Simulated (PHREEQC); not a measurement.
PHREEQC input (ion-association model, phreeqc.dat):

```
SOLUTION 1
  temp 87
  units mol/kgw
  pH 7 charge
  F 0.5949
  K 0.0049
  Si 3.3e-07
  P 0.014
END
```

Output:

```
Initial solution 1.

-----------------------------Solution composition------------------------------

	Elements           Molality       Moles

	F                 5.949e-01   5.949e-01
	K                 4.900e-03   4.900e-03
	P                 1.400e-02   1.400e-02
	Si                3.300e-07   3.300e-07

----------------------------Description of solution----------------------------

                                       pH  =   1.735      Charge balance
                                       pe  =   4.000
    Specific Conductance (µS/cm,  87°C)  = 20045
                        Density (g/cm³)  =   0.97205
                               Volume (L)  =   1.04260
                        Activity of water  =   0.989
                 Ionic strength (mol/kgw)  =   2.616e-02
                       Mass of water (kg)  =   1.000e+00
                 Total alkalinity (eq/kg)  =  -6.040e-01
                       Temperature (°C)  =  87.00
                  Electrical balance (eq)  =  -1.040e-16
 Percent error, 100*(Cat-|An|)/(Cat+|An|)  =  -0.00
                               Iterations  =  20
                                  Total H  = 1.116444e+02
                                  Total O  = 5.556222e+01

----------------------------Distribution of species----------------------------

                                               Log       Log       Log    mole V
   Species          Molality    Activity  Molality  Activity     Gamma  cm³/mol

   H+              2.126e-02   1.839e-02    -1.672    -1.735    -0.063      0.00
   OH-             2.246e-11   1.873e-11   -10.649   -10.727    -0.079     -4.78
   H2O             5.551e+01   9.895e-01     1.744    -0.005     0.000     18.63
F             5.949e-01
   HF              5.550e-01   5.584e-01    -0.256    -0.253     0.003     13.99
   HF2-            1.641e-02   1.376e-02    -1.785    -1.861    -0.076     22.27
   F-              7.059e-03   5.888e-03    -2.151    -2.230    -0.079     -2.88
   SiF6-2          3.300e-07   1.674e-07    -6.481    -6.776    -0.295     42.29
H(0)          2.856e-15
   H2              1.428e-15   1.437e-15   -14.845   -14.843     0.003     28.57
K             4.900e-03
   K+              4.900e-03   4.091e-03    -2.310    -2.388    -0.078     10.16
   KHPO4-          9.662e-11   8.178e-11   -10.015   -10.087    -0.072     35.25
O(0)          0.000e+00
   O2              0.000e+00   0.000e+00   -46.142   -46.140     0.003     33.43
P             1.400e-02
   H3PO4           1.131e-02   1.138e-02    -1.947    -1.944     0.003     49.19
   H2PO4-          2.692e-03   2.278e-03    -2.570    -2.642    -0.072     31.25
   HPO4-2          2.021e-08   1.025e-08    -7.694    -7.989    -0.295      2.75
   KHPO4-          9.662e-11   8.178e-11   -10.015   -10.087    -0.072     35.25
   PO4-3           3.458e-18   7.008e-19   -17.461   -18.154    -0.693    -30.54
Si            3.300e-07
   SiF6-2          3.300e-07   1.674e-07    -6.481    -6.776    -0.295     42.29
   H4SiO4          2.489e-15   2.504e-15   -14.604   -14.601     0.003     49.17
   H3SiO4-         1.068e-22   8.944e-23   -21.971   -22.048    -0.077     27.28
   H2SiO4-2        1.063e-32   5.453e-33   -31.974   -32.263    -0.290     (0)

------------------------------Saturation indices-------------------------------

  Phase               SI** log IAP   log K(360 K,   1 atm)

  Chalcedony      -11.64    -14.59   -2.96  SiO2
  H2(g)           -11.72    -14.84   -3.12  H2
  H2O(g)           -0.22     -0.00    0.21  H2O
  O2(g)           -43.03    -46.14   -3.11  O2
  Quartz          -11.37    -14.59   -3.22  SiO2
  SiO2(a)         -12.30    -14.59   -2.29  SiO2

**For a gas, SI = log10(fugacity). Fugacity = pressure * phi / 1 atm.
  For ideal gases, phi = 1.
```

This is a speciation only: nothing precipitates in the calculation. Complexes and solids missing from the database can't appear. Away from 25 °C the constants follow the database's enthalpies or fits; those with neither stay at their 25 °C values. SiF6-2 is the database's only silicon fluoride. Rows of some solids may be left out of the saturation table. The pe isn't typed and stays at its default of 4, so the indices of metals, sulfur and redox gases mean little. The printed conductance leaves out ions that have no diffusion coefficient in the database. Solids whose constants lack an enthalpy keep their 25 °C log K in the table.
